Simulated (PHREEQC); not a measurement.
PHREEQC input (ion-association model, wateq4f.dat):

```
SOLUTION 1
  temp 60
  units mmol/kgw
  pH 7 charge
  Si 0.073
  F 0.438
  Na 0.146
  C(4) 0.32
  N(-3) 0.64
END
```

Output (species under 1e-12 mol/kgw left out):

```
Initial solution 1.

-----------------------------Solution composition------------------------------

	Elements           Molality       Moles

	C(4)              3.200e-04   3.200e-04
	F                 4.380e-04   4.380e-04
	N(-3)             6.400e-04   6.400e-04
	Na                1.460e-04   1.460e-04
	Si                7.300e-05   7.300e-05

----------------------------Description of solution----------------------------

                                       pH  =   7.272      Charge balance
                                       pe  =   4.000
                        Activity of water  =   1.000
                 Ionic strength (mol/kgw)  =   7.318e-04
                       Mass of water (kg)  =   1.000e+00
                 Total alkalinity (eq/kg)  =   3.480e-04
                       Total CO2 (mol/kg)  =   3.200e-04
                       Temperature (°C)  =  60.00
                  Electrical balance (eq)  =  -9.386e-13
 Percent error, 100*(Cat-|An|)/(Cat+|An|)  =  -0.00
                               Iterations  =   3
                                  Total H  = 1.110155e+02
                                  Total O  = 5.550744e+01

----------------------------Distribution of species----------------------------

                                               Log       Log       Log    mole V
   Species          Molality    Activity  Molality  Activity     Gamma  cm³/mol

   OH-             1.795e-06   1.737e-06    -5.746    -5.760    -0.014     (0)
   H+              5.514e-08   5.344e-08    -7.259    -7.272    -0.014      0.00
   H2O             5.551e+01   1.000e+00     1.744    -0.000     0.000     18.32
C(4)          3.200e-04
   HCO3-           2.902e-04   2.810e-04    -3.537    -3.551    -0.014     (0)
   CO2             2.929e-05   2.930e-05    -4.533    -4.533     0.000     (0)
   CO3-2           4.299e-07   3.776e-07    -6.367    -6.423    -0.056     (0)
   NaHCO3          2.231e-08   2.232e-08    -7.651    -7.651     0.000     (0)
   NaCO3-          4.980e-09   4.821e-09    -8.303    -8.317    -0.014     (0)
F             4.380e-04
   F-              4.379e-04   4.237e-04    -3.359    -3.373    -0.014     (0)
   HF              6.641e-08   6.642e-08    -7.178    -7.178     0.000     (0)
   NaF             3.443e-08   3.444e-08    -7.463    -7.463     0.000     (0)
   HF2-            1.278e-10   1.237e-10    -9.893    -9.908    -0.014     (0)
N(-3)         6.400e-04
   NH4+            5.854e-04   5.665e-04    -3.233    -3.247    -0.014     (0)
   NH3             5.463e-05   5.463e-05    -4.263    -4.263     0.000     (0)
Na            1.460e-04
   Na+             1.459e-04   1.412e-04    -3.836    -3.850    -0.014     (0)
   NaF             3.443e-08   3.444e-08    -7.463    -7.463     0.000     (0)
   NaHCO3          2.231e-08   2.232e-08    -7.651    -7.651     0.000     (0)
   NaCO3-          4.980e-09   4.821e-09    -8.303    -8.317    -0.014     (0)
Si            7.300e-05
   H4SiO4          7.245e-05   7.246e-05    -4.140    -4.140     0.000     (0)
   H3SiO4-         5.519e-07   5.340e-07    -6.258    -6.272    -0.014     (0)
   H2SiO4-2        4.941e-12   4.340e-12   -11.306   -11.363    -0.056     (0)

------------------------------Saturation indices-------------------------------

  Phase               SI** log IAP   log K(333 K,   1 atm)

  Chalcedony       -0.95     -4.14   -3.19  SiO2
  CO2(g)           -2.75     -4.53   -1.78  CO2
  Cristobalite     -0.98     -4.14   -3.16  SiO2
  H2(g)           -22.54    -25.83   -3.29  H2
  H2O(g)           -0.70     -0.00    0.70  H2O
  Nahcolite        -7.14     -7.40   -0.26  NaHCO3
  Natron          -14.02    -14.12   -0.10  Na2CO3:10H2O
  NH3(g)           -5.40     -4.26    1.14  NH3
  O2(g)           -27.55    -30.61   -3.06  O2
  Quartz           -0.62     -4.14   -3.52  SiO2
  Silicagel        -1.46     -4.14   -2.68  SiO2
  SiO2(a)          -1.69     -4.14   -2.45  SiO2
  Thermonatrite   -14.03    -14.12   -0.09  Na2CO3:H2O
  Trona           -19.34    -21.52   -2.18  NaHCO3:Na2CO3:2H2O

**For a gas, SI = log10(fugacity). Fugacity = pressure * phi / 1 atm.
  For ideal gases, phi = 1.
```

Precipitation was switched off in this run. At this temperature some constants are extrapolated from 25 °C, and those without enthalpy data are left unchanged. SiF6-2 is the database's only silicon fluoride. Rows of some solids may be left out of the saturation table. The pe isn't typed and stays at its default of 4, so the indices of metals, sulfur and redox gases mean little. Solids whose constants lack an enthalpy keep their 25 °C log K in the table.
